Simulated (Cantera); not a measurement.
An adiabatic, constant-volume homogeneous reactor starts with 12.3 % C₂H₄, 18.4 % O₂, 69.3 % N₂, equivalence ratio 2.0, at 1500 K and 67000 Pa.

Cantera simulation using GRI-Mech 3.0 (53 species, 325 reactions); the numbers are that mechanism's predictions, not measurements. GRI-Mech 3.0 was tuned for natural gas; its chemistry of ethylene as a main component is partial and can be far from experiment. Above 3000 K some thermodynamic fits are extrapolated.

x: mole fraction; the columns are a selection and need not sum to one.

| t (s) | T (K) | P (bar) | x C₂H₄ | x O₂ | x HCN | x HO₂ | x CH₂O | x C₂H₂ |
|---|---|---|---|---|---|---|---|---|
| 2.00e-6 | 1500 | 0.670 | 0.123 | 0.184 | <1e-12 | 4.82e-9 | 2.13e-9 | ? |
| 9.25e-6 | 1500 | 0.670 | 0.123 | 0.184 | <1e-12 | 3.53e-7 | 1.40e-7 | ? |
| 4.28e-5 | 3097 | 1.64 | 1.79e-5 | 0.00345 | 0.000347 | 2.48e-6 | 9.01e-5 | ? |
| 0.000198 | 2986 | 1.62 | <1e-12 | 0.000443 | 2.17e-7 | 3.87e-7 | 1.38e-8 | <1e-12 |
| 0.000917 | 2971 | 1.61 | <1e-12 | 0.000460 | 2.28e-7 | 3.88e-7 | 1.30e-8 | <1e-12 |
| 0.00424 | 2971 | 1.61 | <1e-12 | 0.000459 | 2.29e-7 | 3.87e-7 | 1.30e-8 | <1e-12 |
| 0.0196 | 2971 | 1.61 | <1e-12 | 0.000459 | 2.29e-7 | 3.87e-7 | 1.30e-8 | <1e-12 |
| 0.0908 | 2971 | 1.61 | <1e-12 | 0.000459 | 2.29e-7 | 3.87e-7 | 1.30e-8 | <1e-12 |
| 0.420 | 2971 | 1.61 | <1e-12 | 0.000459 | 2.29e-7 | 3.87e-7 | 1.30e-8 | <1e-12 |
| 1.95 | 2971 | 1.61 | <1e-12 | 0.000459 | 2.29e-7 | 3.87e-7 | 1.30e-8 | <1e-12 |
| 9.00 | 2971 | 1.61 | <1e-12 | 0.000459 | 2.29e-7 | 3.87e-7 | 1.30e-8 | <1e-12 |

Question: What belongs in the gaps?

Answer: 
- 2.00e-6, x C₂H₂: 2.01e-6
- 9.25e-6, x C₂H₂: 9.37e-6
- 4.28e-5, x C₂H₂: 0.00613
